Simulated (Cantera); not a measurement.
**Reactions in the system N-O-V**

Standard-state values (1 bar) from the NASA 1993 polynomials, evaluated with Cantera. Values are per mole of reaction as written; species without (g) are pure solids or liquids, kept so even where they would boil at 1 bar. VN, VO: taken at fixed stoichiometry.

2 NO2(g) + 4 V2O3 → 4 V2O4 + N2(g)

| T (K) | ΔH° (kJ) | ΔS° (J/K) | ΔG° (kJ) | log10 K |
|---|---|---|---|---|
| 300 | -902.0 | -267.4 | -821.8 | 143.09 |
| 973 | -853.0 | -140.1 | -716.7 | 38.47 |
| 1073 | -851.3 | -138.4 | -702.7 | 34.21 |
| 1173 | -849.9 | -137.2 | -689.0 | 30.68 |
| 1273 | -848.9 | -136.4 | -675.3 | 27.71 |
| 1373 | -848.4 | -136.0 | -661.7 | 25.17 |
| 1473 | -848.4 | -136.0 | -648.1 | 22.98 |
| 1573 | -848.9 | -136.3 | -634.5 | 21.07 |
| 1673 | -850.0 | -137.0 | -620.8 | 19.38 |
| 1773 | -851.6 | -137.9 | -607.0 | 17.88 |

3 N(g) + 2 VO → NO2(g) + 2 VN

| T (K) | ΔH° (kJ) | ΔS° (J/K) | ΔG° (kJ) | log10 K |
|---|---|---|---|---|
| 300 | -954.7 | -223.6 | -887.6 | 154.54 |
| 973 | -973.4 | -258.3 | -722.0 | 38.76 |
| 1073 | -975.7 | -260.6 | -696.1 | 33.89 |
| 1173 | -978.0 | -262.7 | -669.9 | 29.83 |
| 1273 | -980.4 | -264.6 | -643.6 | 26.41 |
| 1373 | -982.8 | -266.4 | -617.0 | 23.47 |
| 1473 | -985.2 | -268.1 | -590.3 | 20.93 |
| 1573 | -987.7 | -269.8 | -563.4 | 18.71 |
| 1673 | -990.2 | -271.3 | -536.3 | 16.74 |
| 1773 | -992.8 | -272.8 | -509.1 | 15.00 |

2 O3(g) + 2 VN → 2 NO(g) + V2O4

```
T (K)  ΔH° (kJ)  ΔS° (J/K)  ΔG° (kJ)  log10 K
-----  --------  ---------  --------  -------
300     -1093.9      -27.4   -1085.7   189.03
973     -1075.2       17.6   -1092.3    58.64
1073    -1074.2       18.6   -1094.2    53.26
1173    -1073.1       19.6   -1096.1    48.81
1273    -1072.0       20.5   -1098.1    45.06
1373    -1070.9       21.3   -1100.2    41.85
1473    -1070.0       21.9   -1102.3    39.09
1573    -1069.4       22.3   -1104.5    36.68
1673    -1069.0       22.6   -1106.8    34.56
1773    -1069.0       22.6   -1109.0    32.67
```
